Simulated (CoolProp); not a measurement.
A single-stage vapour-compression cycle with the fluid: evaporating at 328.15 K (dew point), condensing at 369.15 K (bubble point), superheat 0 K, subcooling 5 K, compressor efficiency 0.8, no pressure losses. The same conditions are run with several fluids, on thermodynamics alone (safety and materials aside).

Values from CoolProp's reference Helmholtz-energy equation of state of each fluid (tetrahydrofuran: Fiedler 2023; R113: Marx 1992; n-heptane: Span 2003; R141b: Lemmon 2006; chlorine: Thol 2021; 1-butene: Lemmon 2005).

```
fluid            cooling COP  pressure ratio  discharge temperature (K)  refrigerating effect (kJ/kg)  volumetric capacity (kJ/m³)
---------------  -----------  --------------  -------------------------  ----------------------------  ---------------------------
tetrahydrofuran          [?]             [?]                      378.4                           355                          [?]
R113                    5.50             [?]                      369.2                           107                          [?]
n-heptane                [?]            4.09                      369.2                           258                          223
R141b                   5.61            2.91                      371.6                           167                         1620
chlorine                5.19            2.24                      412.6                           182                         9250
1-butene                5.08             [?]                      370.1                           [?]                         3740
```

Problem. Some entries are withheld; supply them.

Solution. 
- tetrahydrofuran, cooling COP: 5.85
- tetrahydrofuran, pressure ratio: 3.50
- tetrahydrofuran, volumetric capacity (kJ/m³): 673
- R113, pressure ratio: 3.08
- R113, volumetric capacity (kJ/m³): 994
- n-heptane, cooling COP: 5.52
- 1-butene, pressure ratio: 2.45
- 1-butene, refrigerating effect (kJ/kg): 229

The compression ends wet for: R113; n-heptane.
